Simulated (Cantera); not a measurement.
Standard-state values (1 bar) from the NASA 1993 polynomials, evaluated with Cantera. Values are per mole of reaction as written; species without (g) are pure solids or liquids, kept so even where they would boil at 1 bar. NbO: taken at fixed stoichiometry.

Q: Between 300 and 2725 K, where is each reaction favourable under standard conditions?
- 2 N(g) + 3 NbO + 3 H₂O(g) = 3 NbO₂ + 2 NH₃(g)

A: 
- 2 N(g) + 3 NbO + 3 H₂O(g) = 3 NbO₂ + 2 NH₃(g): ΔG° is -1299 kJ at 300 K and -266 kJ at 2725 K; it stays negative (K > 1). ΔH° is -1336 kJ and ΔS° -393 J/K at 2725 K.
